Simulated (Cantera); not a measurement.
Charge: 1 mol Si₂H₆, 2.7 mol NO, at 0.0120 bar.

Equilibrium computed with Cantera from the NASA thermochemical tables; the gas is ideal and each condensed phase is pure. Candidate condensed phases: H₂O, Si, SiO₂, Si₂N₂O, Si₃N₄; 35 gas species. The feed counts by its element totals alone. Mutual solubility and eutectic melting of coexisting phases are not modelled. The tables hold silica as quartz up to 1696 K and as liquid above; real silica turns to tridymite and cristobalite and melts near 1996 K. Equilibrium is a limit: real reactors are often held back by kinetics, nucleation or transport.

Over these rows the condensed part is SiO₂(β-quartz) + Si₂N₂O(s). Partial pressures as log10 of bar:

| T (K) | 1000/T (1/K) | log p SiO | log p H₂ | log p N₂ |
|---|---|---|---|---|
| 1273 | 0.7855 | -7.93 | -2.04 | -2.55 |
| 1348 | 0.7418 | ? | -2.04 | -2.55 |
| 1423 | 0.7027 | -5.75 | -2.04 | -2.55 |
| 1498 | 0.6676 | -4.83 | -2.04 | -2.55 |
| 1573 | 0.6357 | -3.99 | -2.04 | -2.55 |
| 1648 | 0.6068 | -3.24 | -2.07 | -2.55 |

Question: Fit log p(SiO) = a + b·(1000/T) to the five rows, give the apparent enthalpy, and predict the row at 1348 K.

Answer: Means: 1000/T = 0.6797, log p = -5.148. Sxy = -0.502075, Sxx = 0.0191195, so b = -26.26 and a = -5.148 − (-26.26)×0.6797 = 12.70.
Apparent enthalpy: −19.145 × (-26.26) = 503 kJ/mol. With the condensed phases at unit activity, 1/3 SiO₂(β-quartz) + 1/3 Si₂N₂O(s) = SiO(g) + 1/3 N₂(g) links this pressure to the main gases: over the six rows their terms move log p by +0.00 in all, so the slope is close to that reaction's ΔH°. The five rows lie within 0.01 of the line.
Prediction at 1348 K: 12.70 + (-26.26)×0.7418 = -6.78. The computed value is -6.78, 0.00 from the line.
